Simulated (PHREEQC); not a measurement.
Part of a PHREEQC output (ion-association model, phreeqc.dat) (species under 1e-09 mol/kgw left out):

```
Initial solution 1.

-----------------------------Solution composition------------------------------

	Elements           Molality       Moles

	F                 3.800e-02   3.800e-02

----------------------------Description of solution----------------------------

                                       pH  =   2.307      Charge balance
                                       pe  =   4.000
    Specific Conductance (µS/cm,  25°C)  = 1997
                        Density (g/cm³)  =   0.99739
                               Volume (L)  =   1.00337
                        Activity of water  =   0.999
                 Ionic strength (mol/kgw)  =   5.289e-03
                       Mass of water (kg)  =   1.000e+00
                 Total alkalinity (eq/kg)  =  -3.800e-02
                       Temperature (°C)  =  25.00
                  Electrical balance (eq)  =  -1.781e-14
 Percent error, 100*(Cat-|An|)/(Cat+|An|)  =  -0.00
                               Iterations  =   8
                                  Total H  = 1.110504e+02
                                  Total O  = 5.550622e+01

----------------------------Distribution of species----------------------------

                                               Log       Log       Log    mole V
   Species          Molality    Activity  Molality  Activity     Gamma  cm³/mol

   H+              5.289e-03   4.930e-03    -2.277    -2.307    -0.031      0.00
   H2O             5.551e+01   9.993e-01     1.744    -0.000     0.000     18.07
F             3.800e-02
   HF              3.213e-02   3.217e-02    -1.493    -1.493     0.001     12.50
   F-              4.708e-03   4.351e-03    -2.327    -2.361    -0.034     -1.28
   HF2-            5.805e-04   5.371e-04    -3.236    -3.270    -0.034     22.10

------------------------------Saturation indices-------------------------------

  Phase               SI** log IAP   log K(298 K,   1 atm)

  H2(g)           -12.66    -15.76   -3.10  H2
  H2O(g)           -1.50     -0.00    1.50  H2O
  O2(g)           -57.96    -60.85   -2.89  O2

**For a gas, SI = log10(fugacity). Fugacity = pressure * phi / 1 atm.
  For ideal gases, phi = 1.
```

**Question.** What share of the F does its main species hold, and what mean charge does dissolved F carry?

**Answer.** HF holds 85 % of the F; over all its species the charge per F is -0.14.

This is a speciation only: nothing precipitates in the calculation. Complexes and solids missing from the database can't appear. Rows of some solids may be left out of the saturation table. The pe isn't typed and stays at its default of 4, so the indices of metals, sulfur and redox gases mean little. The printed conductance leaves out ions that have no diffusion coefficient in the database.
